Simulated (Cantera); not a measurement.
Charge: 1 mol SiC, a varied amount of CO₂, 1000 mol N₂, equilibrated at 1023.15 K and 173 Torr.

Cantera equilibrium calculation (NASA polynomials, part measured and part estimated; ideal gas, pure solids and liquids). Candidate condensed phases: C, Si, SiC, SiO₂, Si₂N₂O, Si₃N₄; 34 gas species. N₂ is the only nitrogen source here; it is nearly inert below about 1500 K, so the nitride shown seldom forms there in practice. Mutual solubility and eutectic melting of coexisting phases are not modelled. The numbers say what is thermodynamically allowed, not how fast it happens.

log p: log10 of the partial pressure in bar; n: condensed amount in mol.

```csv
n(CO₂) (mol),log p N₂,log p CO,log p CO₂,n C(graphite),n Si₂N₂O(s),n Si₃N₄(s),n SiO₂(β-quartz)
0.014,-0.64,-9.61,<-12,1.01,0.0280,0.315,0
0.022,-0.64,-9.61,<-12,1.02,0.0440,0.304,0
0.035,-0.64,-9.61,<-12,1.03,0.0700,0.287,0
0.056,-0.64,-9.61,<-12,1.06,0.112,0.259,0
0.088,-0.64,-9.61,<-12,1.09,0.176,0.216,0
0.14,-0.64,-9.61,<-12,1.14,0.280,0.147,0
0.22,-0.64,-9.61,<-12,1.22,0.440,0.0400,0
0.35,-0.64,-4.34,…,1.15,0.500,0,0
0.55,-0.64,-3.86,…,0.950,0.500,0,0
0.87,-0.64,-3.55,…,0.630,0.500,0,0
1.4,-0.64,-3.42,…,0.762,0.279,0,0.441
2.2,-0.64,-3.26,…,0.800,0,0,1.00
3.5,-0.64,-3.04,…,0,0,0,1.00
```

Task: Fill in the missing entries.

Result: 
- 0.35, log p CO₂: -9.12
- 0.55, log p CO₂: -8.17
- 0.87, log p CO₂: -7.54
- 1.4, log p CO₂: -7.30
- 2.2, log p CO₂: -6.97
- 3.5, log p CO₂: -3.94
